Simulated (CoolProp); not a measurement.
500 sccm (0 °C, 1 atm) of nitrogen bubbles through liquid acetone at 285 K and leaves saturated at a total pressure of 0.15 MPa (ideal gas phase). Each further row changes one setting.

Computed with CoolProp (reference Helmholtz-energy equation of state, Lemmon 2006). It is a short technical equation, of lower accuracy than the large ones.

```json
[
 {"case": "as stated", "vapour pressure (kPa)": "16.9", "mole fraction of vapour": "0.113", "delivery (mg/min)": "164", "delivery (sccm)": "63.5", "change of delivery for a bath 1 K warmer (%)": "5.5"},
 {"case": "bath temperature 290 K", "vapour pressure (kPa)": "21.4", "mole fraction of vapour": "0.142", "delivery (mg/min)": "215", "delivery (sccm)": "83.1", "change of delivery for a bath 1 K warmer (%)": "5.5"},
 {"case": "total pressure 0.3 MPa", "vapour pressure (kPa)": "16.9", "mole fraction of vapour": "0.0563", "delivery (mg/min)": "77.3", "delivery (sccm)": "29.8", "change of delivery for a bath 1 K warmer (%)": "5.2"}
]
```
